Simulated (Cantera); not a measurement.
Cantera run:

```python
import numpy as np
import cantera as ct

gas_names = """
    O2 N2
""".split()
cond_names = """
    Cr(cr) CrN(s) Cr2N(s) Cr2O3(s)
""".split()


def load(file, names, dense=False):
    # The tables refer to 1 bar. Condensed volumes are neglected.
    table = {s.name: s for s in ct.Species.list_from_file(file)}
    out = []
    for n in names:
        d = dict(table[n].input_data)
        d["thermo"] = dict(d["thermo"], **{"reference-pressure": 1e5})
        if dense:
            d["equation-of-state"] = {"model": "constant-volume", "density": "1e6 g/cm^3"}
        out.append(ct.Species.from_dict(d))
    return out


species = {s.name: s for s in load("nasa_gas.yaml", gas_names) + load("nasa_condensed.yaml", cond_names)}
T = 1325
g = {n: (s.thermo.h(T) - T * s.thermo.s(T)) / (ct.gas_constant * T * np.log(10)) for n, s in species.items()}
valid = cond_names  # the entries whose range holds T


def stable(la, lb):
    # potentials (over RT ln 10) of the two non-metals from log10 p(O2) and log10 p(N2) in bar
    mu = {}
    mu["O"] = (g["O2"] + la) / 2
    mu["N"] = (g["N2"] + lb) / 2
    cost = {}
    for n in valid:
        c = species[n].composition
        cost[n] = (g[n] - sum(c.get(e, 0) * m for e, m in mu.items())) / c["Cr"]
    return min(cost, key=cost.get)


results = []
for lb in [0, -1.4, -2.8, -4.2, -5.6, -7, -8.4, -9.8, -11.2, -12.6, -14]:
    row = [stable(la, lb) for la in [-34, -32.4, -30.8, -29.1, -27.5, -25.9, -24.3, -22.7, -21, -19.4, -17.8, -16.2, -14.6, -13, -11.3, -9.7, -8.1, -6.5, -4.9, -3.2, -1.6, 0]]
    results.append(row)
    print(f"{lb:6.1f}  " + " ".join(f"{valid.index(n):x}" for n in row))
print("key: " + ", ".join(f"{i:x} {n}" for i, n in enumerate(valid)))
```

It prints:

```
   0.0  1 1 1 1 1 1 1 1 1 3 3 3 3 3 3 3 3 3 3 3 3 3
  -1.4  2 2 2 2 2 2 2 2 2 3 3 3 3 3 3 3 3 3 3 3 3 3
  -2.8  0 0 0 0 0 0 0 0 0 3 3 3 3 3 3 3 3 3 3 3 3 3
  -4.2  0 0 0 0 0 0 0 0 0 3 3 3 3 3 3 3 3 3 3 3 3 3
  -5.6  0 0 0 0 0 0 0 0 0 3 3 3 3 3 3 3 3 3 3 3 3 3
  -7.0  0 0 0 0 0 0 0 0 0 3 3 3 3 3 3 3 3 3 3 3 3 3
  -8.4  0 0 0 0 0 0 0 0 0 3 3 3 3 3 3 3 3 3 3 3 3 3
  -9.8  0 0 0 0 0 0 0 0 0 3 3 3 3 3 3 3 3 3 3 3 3 3
 -11.2  0 0 0 0 0 0 0 0 0 3 3 3 3 3 3 3 3 3 3 3 3 3
 -12.6  0 0 0 0 0 0 0 0 0 3 3 3 3 3 3 3 3 3 3 3 3 3
 -14.0  0 0 0 0 0 0 0 0 0 3 3 3 3 3 3 3 3 3 3 3 3 3
key: 0 Cr(cr), 1 CrN(s), 2 Cr2N(s), 3 Cr2O3(s)
```

Standard-state values (1 bar) from the NASA 1993 polynomials, evaluated with Cantera.
